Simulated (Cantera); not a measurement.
A closed system holds: 1 mol SiC, 0.0029 mol H₂O, a varied amount of N₂, equilibrated at 0.00133 bar.

Cantera equilibrium calculation (NASA polynomials, part measured and part estimated; ideal gas, pure solids and liquids). Candidate condensed phases: C, C₆H₆, C₇H₈, C₈H₁₈, H₂O, Si, SiC, SiO₂, Si₂N₂O, Si₃N₄; 151 gas species. N₂ is the only nitrogen source here; it is nearly inert below about 1500 K, so the nitride shown seldom forms there in practice. Mutual solubility and eutectic melting of coexisting phases are not modelled. The numbers say what is thermodynamically allowed, not how fast it happens.

Question: What condenses at these points (T in K, n(N₂) in mol): (1500, 340); (2100, 450); (1500, 200); (1800, 52); (1800, 340); (2000, 270); (2100, 230)?

Answer: 
| T (K) | n(N₂) in mol | condensed phases | Si condensed (%) |
|---|---|---|---|
| 1500 | 340 | SiC + Si₃N₄ | 99.9 |
| 2100 | 450 | C | 0.0 |
| 1500 | 200 | SiC + Si₃N₄ | 99.9 |
| 1800 | 52 | SiC | 99.6 |
| 1800 | 340 | C + SiC | 97.9 |
| 2000 | 270 | C + SiC | 46.3 |
| 2100 | 230 | C | 0.0 |
